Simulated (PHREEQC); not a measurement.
Brine: an equilibrium model

Consider water at 25 °C with 0.91 mol HCl and 0.12 mol Na2SO4 per kg of water. Closed to the air; pH follows from the charge balance.

Computed with PHREEQC (Pitzer model, pitzer.dat).

### Question
Give the saturation index SI = log(IAP/K) of Thenardite (Na2SO4), Mirabilite (Na2SO4:10H2O), Halite (NaCl), before anything precipitates. Which could form?

### Answer
Thenardite -4.15; Mirabilite -3.37; Halite -2.52. All of them are undersaturated. (pH 0.06.)

In brines, pH and single-ion activities rest on the MacInnes convention.
